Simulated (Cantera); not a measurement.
Source: NASA polynomial tables (part measured, part estimated), evaluated in Cantera. Values are per mole of reaction as written; species without (g) are pure solids or liquids, kept so even where they would boil at 1 bar. VN: taken at fixed stoichiometry.

6 NH3(g) + 3 V2O4 + 2 O3(g) ⇌ 9 H2O2(g) + 6 VN

```json
[
 {"T (K)": "798", "ΔH° (kJ)": "1693.9", "ΔS° (J/K)": "265.1", "ΔG° (kJ)": "1482.3", "log10 K": "-97.02", "condensed phases": "V2O4(s), VN(s)"},
 {"T (K)": "948", "ΔH° (kJ)": "1686.8", "ΔS° (J/K)": "257.0", "ΔG° (kJ)": "1443.1", "log10 K": "-79.52", "condensed phases": "V2O4(s), VN(s)"},
 {"T (K)": "1098", "ΔH° (kJ)": "1679.8", "ΔS° (J/K)": "250.1", "ΔG° (kJ)": "1405.1", "log10 K": "-66.84", "condensed phases": "V2O4(s), VN(s)"},
 {"T (K)": "1248", "ΔH° (kJ)": "?", "ΔS° (J/K)": "?", "ΔG° (kJ)": "?", "log10 K": "?", "condensed phases": "V2O4(s), VN(s)"},
 {"T (K)": "1398", "ΔH° (kJ)": "1666.2", "ΔS° (J/K)": "239.2", "ΔG° (kJ)": "1331.8", "log10 K": "-49.76", "condensed phases": "V2O4(s), VN(s)"},
 {"T (K)": "1548", "ΔH° (kJ)": "1659.1", "ΔS° (J/K)": "234.4", "ΔG° (kJ)": "1296.3", "log10 K": "-43.74", "condensed phases": "V2O4(s), VN(s)"},
 {"T (K)": "1698", "ΔH° (kJ)": "?", "ΔS° (J/K)": "?", "ΔG° (kJ)": "?", "log10 K": "?", "condensed phases": "V2O4(s), VN(s)"},
 {"T (K)": "1848", "ΔH° (kJ)": "1303.8", "ΔS° (J/K)": "38.2", "ΔG° (kJ)": "1233.1", "log10 K": "-34.85", "condensed phases": "V2O4(l), VN(s)"},
 {"T (K)": "1998", "ΔH° (kJ)": "1279.4", "ΔS° (J/K)": "25.5", "ΔG° (kJ)": "1228.4", "log10 K": "-32.11", "condensed phases": "V2O4(l), VN(s)"}
]
```

### Question
Fill in the missing entries.

### Answer

- 1248, ΔH° (kJ): 1673.0
- 1248, ΔS° (J/K): 244.3
- 1248, ΔG° (kJ): 1368.0
- 1248, log10 K: -57.26
- 1698, ΔH° (kJ): 1651.5
- 1698, ΔS° (J/K): 229.7
- 1698, ΔG° (kJ): 1261.5
- 1698, log10 K: -38.81
